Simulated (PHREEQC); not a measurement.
Part of a PHREEQC output (ion-association model, phreeqc.dat) (species under 1e-09 mol/kgw left out):

```
Initial solution 1.

-----------------------------Solution composition------------------------------

	Elements           Molality       Moles

	F                 5.490e-02   5.490e-02
	N(-3)             2.100e-02   2.100e-02
	P                 3.300e-04   3.300e-04
	Si                4.000e-03   4.000e-03

----------------------------Description of solution----------------------------

                                       pH  =   3.007      Charge balance
                                       pe  =   4.000
    Specific Conductance (µS/cm,  25°C)  = 2404
                        Density (g/cm³)  =   0.99786
                               Volume (L)  =   1.00373
                        Activity of water  =   0.999
                 Ionic strength (mol/kgw)  =   2.612e-02
                       Mass of water (kg)  =   1.000e+00
                 Total alkalinity (eq/kg)  =  -3.423e-02
                       Temperature (°C)  =  25.00
                  Electrical balance (eq)  =  -4.967e-12
 Percent error, 100*(Cat-|An|)/(Cat+|An|)  =  -0.00
                               Iterations  =  10
                                  Total H  = 1.111153e+02
                                  Total O  = 5.550754e+01

----------------------------Distribution of species----------------------------

                                               Log       Log       Log    mole V
   Species          Molality    Activity  Molality  Activity     Gamma  cm³/mol

   H+              1.119e-03   9.838e-04    -2.951    -3.007    -0.056      0.00
   H2O             5.551e+01   9.990e-01     1.744    -0.000     0.000     18.07
F             5.490e-02
   HF              1.626e-02   1.636e-02    -1.789    -1.786     0.003     12.50
   F-              1.301e-02   1.109e-02    -1.886    -1.955    -0.070     -1.19
   SiF6-2          4.000e-03   2.195e-03    -2.398    -2.658    -0.261     43.06
   HF2-            8.121e-04   6.961e-04    -3.090    -3.157    -0.067     22.18
N(-3)         2.100e-02
   NH4+            2.100e-02   1.776e-02    -1.678    -1.751    -0.073     18.07
   NH3             1.023e-08   1.029e-08    -7.990    -7.988     0.003     24.42
P             3.300e-04
   H2PO4-          2.935e-04   2.533e-04    -3.532    -3.596    -0.064     33.36
   H3PO4           3.646e-05   3.668e-05    -4.438    -4.436     0.003     47.41
   HPO4-2          2.912e-08   1.598e-08    -7.536    -7.796    -0.261      7.20
Si            4.000e-03
   SiF6-2          4.000e-03   2.195e-03    -2.398    -2.658    -0.261     43.06

------------------------------Saturation indices-------------------------------

  Phase               SI** log IAP   log K(298 K,   1 atm)

  Chalcedony       -5.53     -9.08   -3.55  SiO2
  H2(g)           -14.06    -17.16   -3.10  H2
  H2O(g)           -1.50     -0.00    1.50  H2O
  NH3(g)           -9.78     -7.99    1.80  NH3
  O2(g)           -55.16    -58.05   -2.89  O2
  Quartz           -5.10     -9.08   -3.98  SiO2
  SiO2(a)          -6.37     -9.08   -2.71  SiO2

**For a gas, SI = log10(fugacity). Fugacity = pressure * phi / 1 atm.
  For ideal gases, phi = 1.
```

Question: What share of the F does its main species hold, and what mean charge does dissolved F carry?

Answer: SiF6-2 holds 44 % of the F; over all its species the charge per F is -0.40.

No solid was allowed to form. Species that the database lacks are ignored. SiF6-2 is the database's only silicon fluoride. Rows of some solids may be left out of the saturation table. The pe isn't typed and stays at its default of 4, so the indices of metals, sulfur and redox gases mean little. The printed conductance leaves out ions that have no diffusion coefficient in the database.
